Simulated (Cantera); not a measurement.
## Stirred combustor or abatement burner

A perfectly stirred reactor is fed with C₂H₆ : O₂ : N₂ = 1 : 5.93 : 54 (molar parts), equivalence ratio 0.59, at 750 Torr; it is adiabatic with a 623 K inlet, and is followed from long to short residence time, starting on the burning branch (τ in s: 0.091, 0.031, 0.011, 0.0037, 0.0013, 0.00043, 0.00015, 5.1e-05, 1.8e-05).

Detailed kinetics in Cantera: GRI-Mech 3.0 (53 species, 325 reactions).

| τ (s) | T (K) | x C₂H₆ | x O₂ | x HCN | x C₂H | x H₂ | x OH | x NO₂ |
|---|---|---|---|---|---|---|---|---|
| 0.091 | 1305 | 8.14e-6 | 0.0400 | 9.67e-10 | 5.41e-11 | 5.80e-5 | 0.000175 | 5.05e-9 |
| 0.031 | 1296 | 1.74e-5 | 0.0404 | 1.65e-9 | 7.47e-11 | 0.000126 | 0.000222 | 2.55e-9 |
| 0.011 | 1275 | 4.21e-5 | 0.0417 | 4.02e-9 | 9.24e-11 | 0.000290 | 0.000243 | 1.45e-9 |
| 0.0037 | 623 | 0.0164 | 0.0973 | <1e-12 | <1e-12 | <1e-12 | <1e-12 | <1e-12 |
| 0.0013 | 623 | 0.0164 | 0.0973 | <1e-12 | <1e-12 | <1e-12 | <1e-12 | <1e-12 |
| 0.00043 | 623 | 0.0164 | 0.0973 | <1e-12 | <1e-12 | <1e-12 | <1e-12 | <1e-12 |
| 0.00015 | 623 | 0.0164 | 0.0973 | <1e-12 | <1e-12 | <1e-12 | <1e-12 | <1e-12 |
| 5.1e-5 | 623 | 0.0164 | 0.0973 | <1e-12 | <1e-12 | <1e-12 | <1e-12 | <1e-12 |
| 1.8e-5 | 623 | 0.0164 | 0.0973 | <1e-12 | <1e-12 | <1e-12 | <1e-12 | <1e-12 |
x: mole fraction; the columns are a selection and need not sum to one.
